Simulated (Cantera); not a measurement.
# SiCl4 + C2H4 + H2 (silicon carbide growth)

Input: 1 mol SiCl4, 0.47 mol C2H4, 950 mol H2.

These are equilibrium values from Cantera (NASA tables, ideal gas, pure condensed phases), not measurements of a reactor. Candidate condensed phases: C, C6H6, C7H8, C8H18, Si, SiC; 109 gas species. Mutual solubility and eutectic melting of coexisting phases are not modelled. The tables' values for SiCl3 are old estimates. Kinetics and transport are ignored.

**Question.** Map the stable condensed phases over T = 923, 998, 1073, 1148, 1223, 1298, 1373, 1448, 1523, 1598, 1673 K and P in Pa = 100, 220, 460, 1000, 2200, 4600, 10000, 22000, 46000, 100000.

**Answer.** 
```
T in K \ P in Pa
            100    220    460   1000   2200   4600  10000  22000  46000 100000
   1673       A      A      A      A      A      A      A      A      A      B
   1598       A      A      A      A      A      A      A      B      B      B
   1523       A      A      B      B      B      B      B      B      B      B
   1448       B      B      B      B      B      B      B      B      B      B
   1373       B      B      B      B      B      B      B      B      B      B
   1298       B      B      B      B      B      B      B      B      B      B
   1223       B      B      B      B      B      B      B      B      B      A
   1148       B      B      B      B      B      B      B      A      A      A
   1073       B      B      B      B      B      A      A      A      A      A
    998       B      B      B      A      A      A      A      A      A      A
    923       A      A      A      A      A      A      A      A      A      A
```
A: SiC; B: Si + SiC.
